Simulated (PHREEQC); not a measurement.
PHREEQC input (ion-association model, wateq4f.dat):

```
SOLUTION 1
  temp 25
  units mol/kgw
  pH 7 charge
  S(6) 0.00829
  Cu(2) 0.0079
  B 0.053
END
```

Output:

```
Initial solution 1.

-----------------------------Solution composition------------------------------

	Elements           Molality       Moles

	B                 5.300e-02   5.300e-02
	Cu(2)             7.900e-03   7.900e-03
	S(6)              8.290e-03   8.290e-03

----------------------------Description of solution----------------------------

                                       pH  =   3.285      Charge balance
                                       pe  =   4.000
                        Activity of water  =   0.999
                 Ionic strength (mol/kgw)  =   2.358e-02
                       Mass of water (kg)  =   1.000e+00
                 Total alkalinity (eq/kg)  =  -7.800e-04
                       Temperature (°C)  =  25.00
                  Electrical balance (eq)  =   2.637e-16
 Percent error, 100*(Cat-|An|)/(Cat+|An|)  =   0.00
                               Iterations  =  12
                                  Total H  = 1.111722e+02
                                  Total O  = 5.569838e+01

----------------------------Distribution of species----------------------------

                                               Log       Log       Log    mole V
   Species          Molality    Activity  Molality  Activity     Gamma  cm³/mol

   H+              5.870e-04   5.185e-04    -3.231    -3.285    -0.054      0.00
   OH-             2.248e-11   1.928e-11   -10.648   -10.715    -0.067     (0)
   H2O             5.551e+01   9.989e-01     1.744    -0.000     0.000     18.07
B             5.300e-02
   H3BO3           5.300e-02   5.329e-02    -1.276    -1.273     0.002     (0)
   H2BO3-          6.941e-08   5.914e-08    -7.159    -7.228    -0.070     (0)
Cu(2)         7.900e-03
   Cu+2            5.700e-03   3.276e-03    -2.244    -2.485    -0.240     (0)
   CuSO4           2.200e-03   2.212e-03    -2.658    -2.655     0.002     (0)
   CuOH+           7.332e-08   6.311e-08    -7.135    -7.200    -0.065     (0)
   Cu2(OH)2+2      3.150e-09   1.743e-09    -8.502    -8.759    -0.257     (0)
   Cu(OH)2         2.526e-10   2.540e-10    -9.598    -9.595     0.002     (0)
   Cu(OH)3-        3.418e-20   2.948e-20   -19.466   -19.530    -0.064     (0)
   Cu(OH)4-2       2.048e-29   1.133e-29   -28.689   -28.946    -0.257     (0)
H(0)          3.786e-18
   H2              1.893e-18   1.904e-18   -17.723   -17.720     0.002     (0)
O(0)          0.000e+00
   O2              0.000e+00   0.000e+00   -56.942   -56.940     0.002     (0)
S(6)          8.290e-03
   SO4-2           5.897e-03   3.307e-03    -2.229    -2.481    -0.251     (0)
   CuSO4           2.200e-03   2.212e-03    -2.658    -2.655     0.002     (0)
   HSO4-           1.931e-04   1.667e-04    -3.714    -3.778    -0.064     (0)

------------------------------Saturation indices-------------------------------

  Phase               SI** log IAP   log K(298 K,   1 atm)

  Antlerite        -5.09      3.20    8.29  Cu3(OH)4SO4
  Brochantite      -8.05      7.29   15.34  Cu4(OH)6SO4
  Chalcanthite     -2.33     -4.97   -2.64  CuSO4:5H2O
  Cu(OH)2          -4.56      4.08    8.64  Cu(OH)2
  CuOCuSO4        -12.41     -0.88   11.53  CuO:CuSO4
  CuSO4            -7.98     -4.97    3.01  CuSO4
  H2(g)           -14.57    -17.72   -3.15  H2
  H2O(g)           -1.51     -0.00    1.51  H2O
  Langite          -9.50      7.29   16.79  Cu4(OH)6SO4:H2O
  O2(g)           -54.05    -56.94   -2.89  O2
  Tenorite         -3.53      4.09    7.62  CuO

**For a gas, SI = log10(fugacity). Fugacity = pressure * phi / 1 atm.
  For ideal gases, phi = 1.
```

This is a speciation only: nothing precipitates in the calculation. Complexes and solids missing from the database can't appear. Rows of some solids may be left out of the saturation table. The pe isn't typed and stays at its default of 4, so the indices of metals, sulfur and redox gases mean little.
